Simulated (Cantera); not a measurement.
What does this Cantera script print?

```python
import numpy as np
import cantera as ct

gas_names = """
    N2 CL2
""".split()
cond_names = """
    Li(L) LiCL(s) Li3N(s)
""".split()


# ... load() reads the species with a 1 bar reference pressure and builds the phases ...
species = {s.name: s for s in load("nasa_gas.yaml", gas_names) + load("nasa_condensed.yaml", cond_names)}
T = 675
g = {n: (s.thermo.h(T) - T * s.thermo.s(T)) / (ct.gas_constant * T * np.log(10)) for n, s in species.items()}
valid = cond_names  # the entries whose range holds T


def stable(la, lb):
    # potentials (over RT ln 10) of the two non-metals from log10 p(N2) and log10 p(CL2) in bar
    mu = {}
    mu["N"] = (g["N2"] + la) / 2
    mu["Cl"] = (g["CL2"] + lb) / 2
    cost = {}
    for n in valid:
        c = species[n].composition
        cost[n] = (g[n] - sum(c.get(e, 0) * m for e, m in mu.items())) / c["Li"]
    return min(cost, key=cost.get)


results = []
for lb in [0, -5.6, -11.2, -16.8, -22.3, -27.9, -33.5, -39.1, -44.7, -50.2, -55.8, -61.4, -67]:
    row = [stable(la, lb) for la in [-27, -25.7, -24.3, -23, -21.7, -20.3, -19, -17.7, -16.3, -15, -13.7, -12.3, -11, -9.7, -8.3, -7, -5.7, -4.3, -3, -1.7, -0.3, 1]]
    results.append(row)
    print(f"{lb:6.1f}  " + " ".join(f"{valid.index(n):x}" for n in row))
print("key: " + ", ".join(f"{i:x} {n}" for i, n in enumerate(valid)))
```

Output:

```
   0.0  1 1 1 1 1 1 1 1 1 1 1 1 1 1 1 1 1 1 1 1 1 1
  -5.6  1 1 1 1 1 1 1 1 1 1 1 1 1 1 1 1 1 1 1 1 1 1
 -11.2  1 1 1 1 1 1 1 1 1 1 1 1 1 1 1 1 1 1 1 1 1 1
 -16.8  1 1 1 1 1 1 1 1 1 1 1 1 1 1 1 1 1 1 1 1 1 1
 -22.3  1 1 1 1 1 1 1 1 1 1 1 1 1 1 1 1 1 1 1 1 1 1
 -27.9  1 1 1 1 1 1 1 1 1 1 1 1 1 1 1 1 1 1 1 1 1 1
 -33.5  1 1 1 1 1 1 1 1 1 1 1 1 1 1 1 1 1 1 1 1 1 1
 -39.1  1 1 1 1 1 1 1 1 1 1 1 1 1 1 1 1 1 1 1 1 1 1
 -44.7  1 1 1 1 1 1 1 1 1 1 1 1 1 1 1 1 1 1 1 1 1 1
 -50.2  1 1 1 1 1 1 1 1 1 1 1 1 1 1 1 1 1 1 1 1 1 1
 -55.8  0 0 0 0 0 0 0 0 0 0 0 0 2 2 2 2 2 2 2 2 2 2
 -61.4  0 0 0 0 0 0 0 0 0 0 0 0 2 2 2 2 2 2 2 2 2 2
 -67.0  0 0 0 0 0 0 0 0 0 0 0 0 2 2 2 2 2 2 2 2 2 2
key: 0 Li(L), 1 LiCL(s), 2 Li3N(s)
```

Source: NASA polynomial tables (part measured, part estimated), evaluated in Cantera.
